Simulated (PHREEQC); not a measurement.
Dissolve 0.0024 mol/kgw HNO3, 0.00012 mol/kgw FeCl3 and 0.15 mol/kgw MnSO4 at 25 °C. Closed to the air; pH follows from the charge balance.

Computed with PHREEQC (ion-association model, wateq4f.dat).

Question: Give the saturation index SI = log(IAP/K) of Fe(OH)3(a) (Fe(OH)3), Hematite (Fe2O3), Goethite (FeOOH), before anything precipitates. Which could form?

Answer: Fe(OH)3(a) -1.86; Hematite +10.08; Goethite +4.04. Supersaturated: Hematite, Goethite. (pH 3.21.)

A positive SI says that a solid can form, not how fast.
